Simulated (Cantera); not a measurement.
Source: NASA polynomial tables (part measured, part estimated), evaluated in Cantera. Values are per mole of reaction as written; species without (g) are pure solids or liquids, kept so even where they would boil at 1 bar. NbO: taken at fixed stoichiometry.

Between 300 and 2973 K, where is each reaction favourable under standard conditions?
- 2 NbO + N₂(g) ⇌ 2 NO(g) + 2 Nb


- 2 NbO + N₂(g) ⇌ 2 NO(g) + 2 Nb: ΔG° is 959 kJ at 300 K and 491 kJ at 2973 K; it stays positive (K < 1). ΔH° is 870 kJ and ΔS° 127 J/K at 2973 K.
